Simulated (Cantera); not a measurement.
Premixed flame

A freely propagating, adiabatic, planar premixed flame of C2H4 : O2 : N2 = 1 : 4 : 15 (molar parts), equivalence ratio 0.75, unburnt at 700 K and 41000 Pa; mixture-averaged transport, grid criteria slope 0.08 and curve 0.16, no radiation.

Detailed kinetics in Cantera: GRI-Mech 3.0 (53 species, 325 reactions). GRI-Mech 3.0 was tuned for natural gas; its chemistry of ethylene as a main component is partial and can be far from experiment. Burning velocities carry a grid error of a few per cent, more on coarse grids.

| z (mm) | T (K) | u (m/s) | x C2H4 | x O2 | x O | x NO2 | x CO2 | x CH4 |
|---|---|---|---|---|---|---|---|---|
| -1.86 | 700 | 3.18 | 0.0500 | 0.200 | <1e-8 | <1e-8 | <1e-8 | <1e-8 |
| -1.24 | 700 | 3.18 | 0.0500 | 0.200 | <1e-8 | <1e-8 | 4.88e-8 | 1.39e-7 |
| -0.928 | 701 | 3.18 | 0.0499 | 0.200 | <1e-8 | <1e-8 | 4.99e-7 | 9.40e-7 |
| -0.619 | 707 | 3.22 | 0.0497 | 0.199 | 1.77e-7 | <1e-8 | 1.18e-5 | 1.16e-5 |
| -0.309 | 850 | 3.91 | 0.0443 | 0.186 | 1.55e-5 | <1e-8 | 0.000792 | 0.000256 |
| -0.155 | 1174 | 5.48 | 0.0291 | 0.157 | 0.000207 | <1e-8 | 0.00439 | 0.000614 |
| 0 | 1552 | 7.36 | 0.00881 | 0.117 | 0.00152 | <1e-8 | 0.0124 | 0.000467 |
| 0.155 | 1751 | 8.36 | 0.000828 | 0.0898 | 0.00548 | <1e-8 | 0.0226 | 0.000116 |
| 0.309 | 1801 | 8.61 | 2.93e-5 | 0.0775 | 0.00967 | <1e-8 | 0.0321 | 1.30e-5 |
| 0.619 | 1836 | 8.74 | 2.45e-8 | 0.0686 | 0.0128 | <1e-8 | 0.0466 | 8.89e-8 |
| 1.24 | 1885 | 8.92 | <1e-8 | 0.0628 | 0.0136 | <1e-8 | 0.0605 | <1e-8 |
| 2.47 | 1949 | 9.17 | <1e-8 | 0.0600 | 0.0126 | <1e-8 | 0.0674 | <1e-8 |
| 4.95 | 2031 | 9.50 | <1e-8 | 0.0584 | 0.0101 | <1e-8 | 0.0713 | <1e-8 |
x: mole fraction of selected species; z is measured from the peak of heat release.

| Quantity | Result |
|---|---|
| laminar burning velocity | 318 cm/s |
| thermal thickness | 0.619 mm |
| peak x(O) | 0.0136 |
| peak x(CH4) | 0.000640 |
| grid points | 179 |
